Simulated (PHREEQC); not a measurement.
A PHREEQC input (ion-association model, wateq4f.dat):

```
SOLUTION 1
  temp 25
  units mg/kgw
  pH 5.63
  pe 11.5
  Na 2.07
  K 1.06
  Ca 1.75
  Mg 0.934
  Cl 5.13
  S(6) 2.39 as SO4
  Alkalinity 5.69 as HCO3
  Sr 0.0367
END
USE solution 6
EQUILIBRIUM_PHASES 1
  Celestite 0 0
  CO2(g) -2 10
END
```

It stops with these messages:

```
ERROR: Solution 6 not found.
```

The fault: USE names a solution that was never defined. The line should read `USE solution 1` where the input has `USE solution 6`. With the mend the run ends at pH 5.79 and ionic strength 0.000392 mol/kgw.
